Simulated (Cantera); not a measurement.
## Reactions in the system Li-N-O

Standard-state values (1 bar) from the NASA 1993 polynomials, evaluated with Cantera. Values are per mole of reaction as written; species without (g) are pure solids or liquids, kept so even where they would boil at 1 bar.

2 Li + NO(g) → N(g) + Li2O

| T (K) | ΔH° (kJ) | ΔS° (J/K) | ΔG° (kJ) | log10 K | condensed phases |
|---|---|---|---|---|---|
| 300 | -217.3 | -77.8 | -194.0 | 33.77 | Li(s), Li2O(s) |
| 675 | -223.0 | -90.8 | -161.7 | 12.51 | Li(l), Li2O(s) |
| 700 | -222.8 | -90.5 | -159.4 | 11.90 | Li(l), Li2O(s) |
| 725 | -222.6 | -90.2 | -157.2 | 11.32 | Li(l), Li2O(s) |
| 750 | -222.3 | -89.9 | -154.9 | 10.79 | Li(l), Li2O(s) |
| 775 | -222.1 | -89.6 | -152.7 | 10.29 | Li(l), Li2O(s) |
| 800 | -221.9 | -89.3 | -150.4 | 9.82 | Li(l), Li2O(s) |
| 825 | -221.6 | -89.0 | -148.2 | 9.38 | Li(l), Li2O(s) |
| 850 | -221.3 | -88.6 | -146.0 | 8.97 | Li(l), Li2O(s) |

Li2O + 2 N(g) → N2O(g) + 2 Li(g)

```json
[
 {"T (K)": "300", "ΔH° (kJ)": "53.5", "ΔS° (J/K)": "152.9", "ΔG° (kJ)": "7.6", "log10 K": "-1.33"},
 {"T (K)": "675", "ΔH° (kJ)": "45.0", "ΔS° (J/K)": "135.1", "ΔG° (kJ)": "-46.2", "log10 K": "3.57"},
 {"T (K)": "700", "ΔH° (kJ)": "44.3", "ΔS° (J/K)": "134.1", "ΔG° (kJ)": "-49.5", "log10 K": "3.70"},
 {"T (K)": "725", "ΔH° (kJ)": "43.6", "ΔS° (J/K)": "133.1", "ΔG° (kJ)": "-52.9", "log10 K": "3.81"},
 {"T (K)": "750", "ΔH° (kJ)": "43.0", "ΔS° (J/K)": "132.2", "ΔG° (kJ)": "-56.2", "log10 K": "3.91"},
 {"T (K)": "775", "ΔH° (kJ)": "42.3", "ΔS° (J/K)": "131.3", "ΔG° (kJ)": "-59.5", "log10 K": "4.01"},
 {"T (K)": "800", "ΔH° (kJ)": "41.6", "ΔS° (J/K)": "130.4", "ΔG° (kJ)": "-62.8", "log10 K": "4.10"},
 {"T (K)": "825", "ΔH° (kJ)": "40.9", "ΔS° (J/K)": "129.6", "ΔG° (kJ)": "-66.0", "log10 K": "4.18"},
 {"T (K)": "850", "ΔH° (kJ)": "40.2", "ΔS° (J/K)": "128.7", "ΔG° (kJ)": "-69.2", "log10 K": "4.26"}
]
```
